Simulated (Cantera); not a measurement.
Standard-state values (1 bar) from the NASA 1993 polynomials, evaluated with Cantera. Values are per mole of reaction as written; species without (g) are pure solids or liquids, kept so even where they would boil at 1 bar.

2 TiO2 + N2(g) = 2 NO2(g) + 2 Ti

```csv
T (K),ΔH° (kJ),ΔS° (J/K),ΔG° (kJ),log10 K,condensed phases
300,(withheld),(withheld),(withheld),(withheld),"TiO2(rutile), Ti(α)"
1750,1945.3,228.0,1546.3,-46.15,"TiO2(rutile), Ti(β)"
1850,1945.2,228.0,1523.5,-43.01,"TiO2(rutile), Ti(β)"
1950,1974.7,243.1,1500.6,-40.20,"TiO2(rutile), Ti(l)"
2050,(withheld),(withheld),(withheld),(withheld),"TiO2(rutile), Ti(l)"
2150,1843.2,181.5,1453.0,-35.30,"TiO2(l), Ti(l)"
2250,(withheld),(withheld),(withheld),(withheld),"TiO2(l), Ti(l)"
2350,1838.1,179.2,1417.0,-31.50,"TiO2(l), Ti(l)"
2450,1835.6,178.2,1399.1,-29.83,"TiO2(l), Ti(l)"
```

Q: Some entries are withheld; supply them.

A: 
- 300, ΔH° (kJ): 1957.9
- 300, ΔS° (J/K): 249.5
- 300, ΔG° (kJ): 1883.0
- 300, log10 K: -327.86
- 2050, ΔH° (kJ): 1976.3
- 2050, ΔS° (J/K): 243.9
- 2050, ΔG° (kJ): 1476.2
- 2050, log10 K: -37.61
- 2250, ΔH° (kJ): 1840.7
- 2250, ΔS° (J/K): 180.3
- 2250, ΔG° (kJ): 1435.0
- 2250, log10 K: -33.31
